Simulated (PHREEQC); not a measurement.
# Copper plating or etch bath

Consider water at 25 °C with 100 mmol/kgw Cu(NO3)2, 1.9 mmol/kgw HNO3 and 120 mmol/kgw FeCl3. It is in equilibrium with CO2 at log p = -3.5 (atm). Otherwise closed; pH follows from the charge balance.

The numbers come from PHREEQC with the ion-association model, phreeqc.dat.

Give the saturation index SI = log(IAP/K) of Hematite (Fe2O3), Fe(OH)3(a) (Fe(OH)3), Goethite (FeOOH), before anything precipitates. Which could form?

Hematite +10.13; Fe(OH)3(a) -1.84; Goethite +4.06. Supersaturated: Hematite, Goethite. (pH 1.90.)

Ionic strength above about 0.7 mol/kgw puts this run outside the model's range.
